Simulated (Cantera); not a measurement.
Adiabatic ignition

An adiabatic, constant-pressure homogeneous reactor starts with C2H4 : O2 : N2 = 1 : 1.36 : 5.13 (molar parts), equivalence ratio 2.2, at 1400 K and 2.20 bar.

Model: GRI-Mech 3.0 (53 species, 325 reactions), integrated in Cantera. GRI-Mech 3.0 was tuned for natural gas; its chemistry of ethylene as a main component is partial and can be far from experiment.

```tsv
t (s)	T (K)	x C2H4	x O2	x CH2	x NO	x NO2
1.00e-6	1400	0.134	0.182	<1e-12	<1e-12	<1e-12
3.71e-6	1400	0.134	0.182	<1e-12	<1e-12	<1e-12
1.38e-5	1400	0.133	0.182	4.24e-11	<1e-12	<1e-12
5.12e-5	2686	1.21e-5	6.97e-6	8.11e-5	0.000139	1.56e-9
0.000190	2658	1.09e-8	6.21e-6	1.38e-6	0.000521	4.21e-9
0.000707	2639	<1e-12	1.05e-5	2.33e-11	0.000501	4.09e-9
0.00263	2640	<1e-12	1.09e-5	1.85e-11	0.000237	1.96e-9
0.00976	2641	<1e-12	1.10e-5	1.80e-11	0.000178	1.47e-9
0.0362	2641	<1e-12	1.10e-5	1.80e-11	0.000177	1.47e-9
0.135	2641	<1e-12	1.10e-5	1.80e-11	0.000177	1.47e-9
0.500	2641	<1e-12	1.10e-5	1.80e-11	0.000177	1.47e-9
```
x: mole fraction; the columns are a selection and need not sum to one.

The time of steepest temperature rise comes out as 25.9 µs. The temperature at 0.500 s comes out as 2641 K. The equilibrium temperature comes out as 2641 K and the x(C2H4) at 0.500 s is <1e-12 (gas-phase equilibrium <1e-12). The x(O2) at 0.500 s is 1.10e-5 (gas-phase equilibrium 1.10e-5) and the x(CH2) at 0.500 s comes out as 1.80e-11 (gas-phase equilibrium 1.95e-11).
